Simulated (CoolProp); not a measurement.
R1234ze(Z) at 307.13 K and 0.201 MPa is compressed adiabatically to 1.58 MPa with isentropic efficiency 0.8. Each further row changes one setting.

Model: reference Helmholtz-energy equation of state, Akasaka 2019, in CoolProp.

```csv
case,work (kJ/kg),final temperature (K),final density (kg/m³)
as stated,53.6,390.7,[?]
efficiency 1,42.9,[?],[?]
efficiency 0.65,[?],[?],71.6
```

Task: Some entries are withheld; supply them.

Result: 
- as stated, final density (kg/m³): 76.6
- efficiency 1, final temperature (K): 382.8
- efficiency 1, final density (kg/m³): 81.7
- efficiency 0.65, work (kJ/kg): 65.9
- efficiency 0.65, final temperature (K): 400.2
